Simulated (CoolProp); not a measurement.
Vapour-liquid equilibrium of R134a (1) + CF3OCH3 (HFE-143m) (2) at 331.8 K; x and y are mole fractions of (1).

The numbers come from the multi-fluid Helmholtz-energy mixture model, Tillner-Roth 1994 and Akasaka 2012; pair parameters Bell 2016 in CoolProp.

```csv
x,bubble pressure (bar),y at the bubble point,dew pressure at overall composition x (bar),liquid density (mol/L)
0.05,(withheld),0.057,13.98,9.662
0.2,14.46,0.222,(withheld),9.755
0.35,14.87,0.377,(withheld),9.857
0.5,15.25,0.527,15.18,9.967
0.65,(withheld),0.671,15.54,10.08
0.8,15.91,0.813,15.88,10.21
0.95,(withheld),0.954,16.19,10.34
```

Q: What belongs in the gaps?

A: 
- 0.05, bubble pressure (bar): 14.00
- 0.2, dew pressure at overall composition x (bar): 14.40
- 0.35, dew pressure at overall composition x (bar): 14.80
- 0.65, bubble pressure (bar): 15.59
- 0.95, bubble pressure (bar): 16.20

No azeotrope shows between x = 0.05 and 0.95.

Pair parameters are fitted to limited data, so mixtures are less certain than the pure fluids.
